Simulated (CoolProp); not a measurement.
A single-stage vapour-compression cycle with the fluid: evaporating at 260.15 K (dew point), condensing at 283.15 K (bubble point), superheat 2 K, subcooling 0 K, compressor efficiency 0.85, no pressure losses. The same conditions are run with several fluids, on thermodynamics alone (safety and materials aside).

Values from CoolProp's reference Helmholtz-energy equation of state of each fluid (sulfur hexafluoride: Guder 2009; R1234ze(E): Thol 2016; C2F6 (R116): Lemmon 2006; chloromethane (R40): Thol 2014; CHF3 (R23): Penoncello 2003; hydrogen sulfide: Lemmon 2006).

Question: Rank sulfur hexafluoride, R1234ze(E), C2F6 (R116), chloromethane (R40), CHF3 (R23), hydrogen sulfide by cooling COP, highest first.

Answer: chloromethane (R40) (8.79), R1234ze(E) (8.69), hydrogen sulfide (8.57), sulfur hexafluoride (7.64), CHF3 (R23) (7.03), C2F6 (R116) (6.02)

```json
[
 {"fluid": "sulfur hexafluoride", "pressure ratio": "1.90", "discharge temperature (K)": "286.8", "refrigerating effect (kJ/kg)": "70.3", "volumetric capacity (kJ/m³)": "4880"},
 {"fluid": "R1234ze(E)", "pressure ratio": "2.36", "discharge temperature (K)": "288.3", "refrigerating effect (kJ/kg)": "164", "volumetric capacity (kJ/m³)": "1170"},
 {"fluid": "C2F6 (R116)", "pressure ratio": "1.85", "discharge temperature (K)": "288.0", "refrigerating effect (kJ/kg)": "47.9", "volumetric capacity (kJ/m³)": "5320"},
 {"fluid": "chloromethane (R40)", "pressure ratio": "2.28", "discharge temperature (K)": "318.7", "refrigerating effect (kJ/kg)": "382", "volumetric capacity (kJ/m³)": "1480"},
 {"fluid": "CHF3 (R23)", "pressure ratio": "1.88", "discharge temperature (K)": "300.3", "refrigerating effect (kJ/kg)": "124", "volumetric capacity (kJ/m³)": "9290"},
 {"fluid": "hydrogen sulfide", "pressure ratio": "1.98", "discharge temperature (K)": "318.2", "refrigerating effect (kJ/kg)": "438", "volumetric capacity (kJ/m³)": "5170"}
]
```
